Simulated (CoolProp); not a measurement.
A single-stage vapour-compression cycle with the fluid: evaporating at 243.15 K (dew point), condensing at 280.15 K (bubble point), superheat 0 K, subcooling 0 K, compressor efficiency 0.8, no pressure losses. The same conditions are run with several fluids, on thermodynamics alone (safety and materials aside).

Model: reference Helmholtz-energy equation of state of each fluid (CH3F (R41): Lemmon 2006; R227EA: Lemmon 2016; R236FA: Pan 2012; R1234ze(E): Thol 2016; vinyl chloride: Thol 2022; carbonyl sulfide: Lemmon 2006), in CoolProp.

```tsv
fluid	cooling COP	pressure ratio	discharge temperature (K)	refrigerating effect (kJ/kg)	volumetric capacity (kJ/m³)
CH3F (R41)	4.11	2.99	324.0	316	5180
R227EA	4.28	4.67	280.1	97.1	455
R236FA	4.45	5.47	284.3	129	258
R1234ze(E)	4.48	4.55	289.4	154	546
vinyl chloride	4.66	4.47	326.7	313	489
carbonyl sulfide	4.54	3.36	329.4	248	1840
```

The compression ends wet for: R227EA.
